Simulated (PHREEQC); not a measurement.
Part of a PHREEQC output (ion-association model, wateq4f.dat) (species under 1e-09 mol/kgw left out):

```
Initial solution 1.

-----------------------------Solution composition------------------------------

	Elements           Molality       Moles

	Cl                6.000e-02   6.000e-02
	Na                1.700e-01   1.700e-01
	Ni                3.000e-02   3.000e-02

----------------------------Description of solution----------------------------

                                       pH  =  11.404      Charge balance
                                       pe  =   4.000
                        Activity of water  =   0.994
                 Ionic strength (mol/kgw)  =   1.713e-01
                       Mass of water (kg)  =   1.000e+00
                 Total alkalinity (eq/kg)  =   1.700e-01
                       Temperature (°C)  =  80.00
                  Electrical balance (eq)  =   2.128e-13
 Percent error, 100*(Cat-|An|)/(Cat+|An|)  =   0.00
                               Iterations  =   9
                                  Total H  = 1.111824e+02
                                  Total O  = 5.567622e+01

----------------------------Distribution of species----------------------------

                                               Log       Log       Log    mole V
   Species          Molality    Activity  Molality  Activity     Gamma  cm³/mol

   OH-             8.880e-02   6.163e-02    -1.052    -1.210    -0.159     (0)
   H2O             5.551e+01   9.941e-01     1.744    -0.003     0.000     18.54
Cl            6.000e-02
   Cl-             6.000e-02   4.189e-02    -1.222    -1.378    -0.156     (0)
   NiCl+           1.474e-07   1.073e-07    -6.832    -6.969    -0.138     (0)
   NiCl2           1.569e-08   1.632e-08    -7.804    -7.787     0.017     (0)
Na            1.700e-01
   Na+             1.700e-01   1.235e-01    -0.770    -0.908    -0.139     (0)
Ni            3.000e-02
   Ni(OH)3-        2.248e-02   1.637e-02    -1.648    -1.786    -0.138     (0)
   Ni(OH)2         6.238e-03   6.489e-03    -2.205    -2.188     0.017     (0)
   NiOH+           1.276e-03   9.293e-04    -2.894    -3.032    -0.138     (0)
   Ni+2            3.630e-06   1.020e-06    -5.440    -5.991    -0.551     (0)
   NiCl+           1.474e-07   1.073e-07    -6.832    -6.969    -0.138     (0)
   NiCl2           1.569e-08   1.632e-08    -7.804    -7.787     0.017     (0)
O(0)          1.597e-09

------------------------------Saturation indices-------------------------------

  Phase               SI** log IAP   log K(353 K,   1 atm)

  Bunsenite         7.10     16.81    9.72  NiO
  H2(g)           -30.81    -34.16   -3.35  H2
  H2O(g)           -0.31     -0.00    0.31  H2O
  Halite           -3.97     -2.29    1.69  NaCl
  Ni(OH)2           2.54     16.81   14.28  Ni(OH)2
  O2(g)            -5.98     -9.08   -3.11  O2

**For a gas, SI = log10(fugacity). Fugacity = pressure * phi / 1 atm.
  For ideal gases, phi = 1.
```

What share of the Ni does its main species hold, and what mean charge does dissolved Ni carry?

Ni(OH)3- holds 75 % of the Ni; over all its species the charge per Ni is -0.71.

No solid was allowed to form. Species that the database lacks are ignored. In wateq4f.dat the enthalpy of Ni(OH)2 has the wrong sign, so its saturation index can't be trusted away from 25 °C. At this temperature some constants are extrapolated from 25 °C, and those without enthalpy data are left unchanged. Rows of some solids may be left out of the saturation table. The pe isn't typed and stays at its default of 4, so the indices of metals, sulfur and redox gases mean little. Solids whose constants lack an enthalpy keep their 25 °C log K in the table.
